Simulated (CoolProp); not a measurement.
A simple Rankine cycle with CF3OCH3 (HFE-143m): condensing at 297.15 K, boiler at 2.64 MPa, turbine inlet 419 K, turbine efficiency 0.9, pump efficiency 0.8, no recuperator. Each further row changes one setting.

Computed with CoolProp (reference Helmholtz-energy equation of state, Akasaka 2012).

```
case                             thermal efficiency (%)  net work (kJ/kg)  heat in (kJ/kg)  turbine exit temperature (K)  volume ratio over the turbine
-------------------------------  ----------------------  ----------------  ---------------  ----------------------------  -----------------------------
as stated                                          12.9        (withheld)              287                         364.0                     (withheld)
condensing temperature 289.15 K                    14.4              42.9              299                    (withheld)                           6.09
boiler pressure 1.85 MPa                           10.3              30.7              297                         378.8                           3.28
turbine efficiency 0.8                             11.3              32.6              287                         368.0                     (withheld)
```

**Question.** Complete the blanks.

**Answer.** 
- as stated, net work (kJ/kg): 37.0
- as stated, volume ratio over the turbine: 4.82
- condensing temperature 289.15 K, turbine exit temperature (K): 356.8
- turbine efficiency 0.8, volume ratio over the turbine: 4.89
